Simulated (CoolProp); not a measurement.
A simple Rankine cycle with CF3OCH3 (HFE-143m): condensing at 308.15 K, boiler at 3.05 MPa, turbine inlet 419 K, turbine efficiency 0.6, pump efficiency 0.7, no recuperator. Each further row changes one setting.

Values from CoolProp's reference Helmholtz-energy equation of state, Akasaka 2012.

| case | thermal efficiency (%) | net work (kJ/kg) | heat in (kJ/kg) | turbine exit temperature (K) | volume ratio over the turbine |
|---|---|---|---|---|---|
| as stated | 7.4 | 19.6 | 265 | [?] | 4.36 |
| condensing temperature 300.15 K | 8.3 | [?] | 277 | 371.9 | 5.46 |
| boiler pressure 2.13 MPa | 5.8 | 16.2 | 277 | 390.9 | [?] |
| turbine efficiency 0.5 | 6.0 | [?] | 265 | 380.4 | 4.41 |

### Question
What belongs in the gaps?

### Answer

- as stated, turbine exit temperature (K): 377.0
- condensing temperature 300.15 K, net work (kJ/kg): 23.1
- boiler pressure 2.13 MPa, volume ratio over the turbine: 2.89
- turbine efficiency 0.5, net work (kJ/kg): 15.8
